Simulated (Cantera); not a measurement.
A closed system holds: 1 mol CH₃OH, 0.022 mol NH₃, 1.7 mol H₂, equilibrated at 2025 K and 250000 Pa.

Method: chemical equilibrium by Gibbs-energy minimisation in Cantera with the NASA 1993 tables (ideal gas, pure condensed phases). Candidate condensed phases: C, C₆H₆, C₇H₈, C₈H₁₈, H₂O; 136 gas species. Rates play no part.

Base state: H₂ 0.786, CO 0.210, N₂ 0.00226, H 0.00108, H₂O 0.000258, HCN 0.000117, CH₄ 0.000105, C₂H₂ (acetylene) 2.06e-5 (mole fractions); condensed: gas only.

### Question
What changes in the equilibrium state with this change: NH₃ from 0.022 to 0.063 mol?

### Answer
| species | before | after |
|---|---|---|
| H₂ | 0.786 | 0.785 |
| CO | 0.210 | 0.207 |
| N₂ | 0.00226 | 0.00643 |
| HCN | 0.000117 | 0.000171 |
| HNC | 6.93e-6 | 1.02e-5 |
| C₂H₂ (acetylene) | 2.06e-5 | 1.57e-5 |
